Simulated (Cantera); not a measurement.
A Cantera script and its output.

```python
import numpy as np
import cantera as ct

gas = ct.Solution("gri30.yaml")
gas.TPX = 973, 1700000, {'C2H4': 0.0027, 'O2': 0.0023, 'N2': 1}
inlet = ct.Reservoir(gas, clone=True)

reactor = ct.IdealGasConstPressureReactor(gas, energy="off", clone=False)
exhaust = ct.Reservoir(gas, clone=True)
tau = [4.2, 1.5, 0.53, 0.19, 0.068, 0.024, 0.0086, 0.0031, 0.0011][0]
for a, b in ((inlet, reactor), (reactor, exhaust)):
    ct.MassFlowController(a, b, mdot=lambda t: reactor.mass / tau)
net = ct.ReactorNet([reactor])
show = ['C2H4', 'O2', 'H2', 'CH3', 'CH2']

rows = []
print(f"{'tau/s':>10s}{'T/K':>9s}" + "".join(f"{s:>11s}" for s in show))
for tau in [4.2, 1.5, 0.53, 0.19, 0.068, 0.024, 0.0086, 0.0031, 0.0011]:
    net.initial_time = 0.0
    net.advance(30 * tau)
    before = gas.X
    net.advance(40 * tau)
    drift = np.max(np.abs(gas.X - before) / (gas.X + 1e-9))
    rows.append([gas.T, *gas[show].X, drift])
    print(f"{tau:10.3e}{gas.T:9.1f}" + "".join(f"{x:11.3e}" for x in gas[show].X))
```

Result:

```
     tau/s      T/K       C2H4         O2         H2        CH3        CH2
 4.200e+00    973.0  1.081e-03  4.800e-05  7.247e-04  9.828e-08  5.242e-12
 1.500e+00    973.0  1.172e-03  8.102e-05  6.736e-04  1.437e-07  1.292e-11
 5.300e-01    973.0  1.260e-03  1.374e-04  5.980e-04  2.087e-07  3.311e-11
 1.900e-01    973.0  1.351e-03  2.309e-04  5.039e-04  2.959e-07  8.267e-11
 6.800e-02    973.0  1.466e-03  3.862e-04  3.991e-04  4.049e-07  1.935e-10
 2.400e-02    973.0  1.634e-03  6.450e-04  2.889e-04  5.128e-07  3.947e-10
 8.600e-03    973.0  1.902e-03  1.072e-03  1.741e-04  5.341e-07  5.672e-10
 3.100e-03    973.0  2.331e-03  1.755e-03  5.531e-05  3.636e-07  3.100e-10
 1.100e-03    973.0  2.687e-03  2.289e-03  1.393e-11  2.209e-16 -1.197e-24
```

Model: GRI-Mech 3.0 (53 species, 325 reactions), integrated in Cantera. GRI-Mech 3.0 was tuned for natural gas; its chemistry of ethylene as a main component is partial and can be far from experiment. The pressure lies above the range GRI-Mech 3.0 was tuned for (to about 10 atm).
